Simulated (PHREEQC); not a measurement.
Part of a PHREEQC output (ion-association model, phreeqc.dat) (species under 1e-09 mol/kgw left out):

```
Initial solution 1.

-----------------------------Solution composition------------------------------

	Elements           Molality       Moles

	Cl                2.000e-02   2.000e-02
	F                 2.616e-01   2.616e-01
	K                 1.600e-03   1.600e-03

----------------------------Description of solution----------------------------

                                       pH  =   1.557      Charge balance
                                       pe  =   4.000
    Specific Conductance (µS/cm,  25°C)  = 11704
                        Density (g/cm³)  =   0.99953
                               Volume (L)  =   1.00650
                        Activity of water  =   0.995
                 Ionic strength (mol/kgw)  =   3.348e-02
                       Mass of water (kg)  =   1.000e+00
                 Total alkalinity (eq/kg)  =  -2.800e-01
                       Temperature (°C)  =  25.00
                  Electrical balance (eq)  =  -1.195e-12
 Percent error, 100*(Cat-|An|)/(Cat+|An|)  =  -0.00
                               Iterations  =   9
                                  Total H  = 1.112924e+02
                                  Total O  = 5.550622e+01

----------------------------Distribution of species----------------------------

                                               Log       Log       Log    mole V
   Species          Molality    Activity  Molality  Activity     Gamma  cm³/mol

   H+              3.188e-02   2.773e-02    -1.497    -1.557    -0.061      0.00
   H2O             5.551e+01   9.948e-01     1.744    -0.002     0.000     18.07
Cl            2.000e-02
   Cl-             2.000e-02   1.679e-02    -1.699    -1.775    -0.076     18.22
F             2.616e-01
   HF              2.416e-01   2.435e-01    -0.617    -0.613     0.003     12.50
   F-              6.993e-03   5.856e-03    -2.155    -2.232    -0.077     -1.17
   HF2-            6.484e-03   5.471e-03    -2.188    -2.262    -0.074     22.20
K             1.600e-03
   K+              1.600e-03   1.341e-03    -2.796    -2.872    -0.077      9.14

------------------------------Saturation indices-------------------------------

  Phase               SI** log IAP   log K(298 K,   1 atm)

  H2(g)           -11.16    -14.26   -3.10  H2
  H2O(g)           -1.51     -0.00    1.50  H2O
  O2(g)           -60.96    -63.86   -2.89  O2
  Sylvite          -5.55     -4.65    0.90  KCl

**For a gas, SI = log10(fugacity). Fugacity = pressure * phi / 1 atm.
  For ideal gases, phi = 1.
```

Question: What share of the F does its main species hold, and what mean charge does dissolved F carry?

Answer: HF holds 92 % of the F; over all its species the charge per F is -0.05.

Precipitation was switched off in this run. Rows of some solids may be left out of the saturation table. The pe isn't typed and stays at its default of 4, so the indices of metals, sulfur and redox gases mean little. The printed conductance leaves out ions that have no diffusion coefficient in the database.
